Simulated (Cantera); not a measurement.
# Counterflow diffusion flame

A counterflow diffusion flame at 760 Torr, nozzles 20 mm apart: fuel side C2H6 : N2 = 1 : 0.46 (molar parts) at 598 K, oxidiser side O2 : N2 = 0.19 : 0.81 (molar parts) at 600 K, fuel mass flux 1.2 times the oxidiser's; mixture-averaged transport, no radiation.

Cantera simulation using GRI-Mech 3.0 (53 species, 325 reactions); the numbers are that mechanism's predictions, not measurements. GRI-Mech 3.0 has no aromatics or soot, which form on the fuel side of real flames. The maximum strain rate includes the flame's own expansion and is several times the mean.

```json
[
 {"oxidiser flux (kg/m²/s)": "0.25", "max strain (1/s)": "231", "mean strain (1/s)": "46.4", "T max (K)": "2036", "peak x OH": "0.00684", "peak x H": "0.00435", "peak x NO": "0.000237", "peak x CO": "0.0553", "peak x C2H2": "0.0359"},
 {"oxidiser flux (kg/m²/s)": "0.37", "max strain (1/s)": "331", "mean strain (1/s)": "68.7", "T max (K)": "2012", "peak x OH": "0.00679", "peak x H": "0.00468", "peak x NO": "0.000218", "peak x CO": "0.0551", "peak x C2H2": "0.0338"},
 {"oxidiser flux (kg/m²/s)": "0.53", "max strain (1/s)": "461", "mean strain (1/s)": "98.4", "T max (K)": "1991", "peak x OH": "0.00671", "peak x H": "0.00497", "peak x NO": "0.000197", "peak x CO": "0.0551", "peak x C2H2": "0.0318"},
 {"oxidiser flux (kg/m²/s)": "0.78", "max strain (1/s)": "657", "mean strain (1/s)": "145", "T max (K)": "1970", "peak x OH": "0.00660", "peak x H": "0.00527", "peak x NO": "0.000174", "peak x CO": "0.0553", "peak x C2H2": "0.0296"},
 {"oxidiser flux (kg/m²/s)": "1.1", "max strain (1/s)": "899", "mean strain (1/s)": "204", "T max (K)": "1947", "peak x OH": "0.00640", "peak x H": "0.00547", "peak x NO": "0.000149", "peak x CO": "0.0557", "peak x C2H2": "0.0274"},
 {"oxidiser flux (kg/m²/s)": "1.6", "max strain (1/s)": "1270", "mean strain (1/s)": "297", "T max (K)": "1919", "peak x OH": "0.00609", "peak x H": "0.00559", "peak x NO": "0.000119", "peak x CO": "0.0565", "peak x C2H2": "0.0245"},
 {"oxidiser flux (kg/m²/s)": "2.4", "max strain (1/s)": "1830", "mean strain (1/s)": "446", "T max (K)": "1881", "peak x OH": "0.00557", "peak x H": "0.00553", "peak x NO": "8.30e-5", "peak x CO": "0.0581", "peak x C2H2": "0.0207"}
]
```
x: mole fraction; the columns are a selection and need not sum to one.
